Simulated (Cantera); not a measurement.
Input (Python, Cantera):

```python
import numpy as np
import cantera as ct

gas = ct.Solution("gri30.yaml")


def delay(T, t_max=10):
    gas.TPX = T, 400000, {'C2H4': 1, 'O2': 5, 'N2': 22}
    reactor = ct.IdealGasReactor(gas, clone=False)
    net = ct.ReactorNet([reactor])
    net.rtol, net.atol = 1e-8, 1e-16
    while net.time < t_max:
        t_old, T_old = net.time, reactor.T
        net.step()
        if reactor.T > T + 400:  # ignition: a rise of 400 K
            return t_old + (T + 400 - T_old) / (reactor.T - T_old) * (net.time - t_old)
    return np.nan


taus = []
for T in [1250, 1325, 1400, 1475, 1550, 1625, 1700]:
    taus.append(delay(T))
    print(f"T0 = {T:6g} K   tau = {taus[-1]:.4e} s")
```

It prints:

```
T0 =   1250 K   tau = 1.9285e-04 s
T0 =   1325 K   tau = 4.8190e-05 s
T0 =   1400 K   tau = 2.2907e-05 s
T0 =   1475 K   tau = 1.4015e-05 s
T0 =   1550 K   tau = 9.6384e-06 s
T0 =   1625 K   tau = 7.0921e-06 s
T0 =   1700 K   tau = 5.4532e-06 s
```

Detailed kinetics in Cantera: GRI-Mech 3.0 (53 species, 325 reactions). GRI-Mech 3.0 was tuned for natural gas; its chemistry of ethylene as a main component is partial and can be far from experiment.
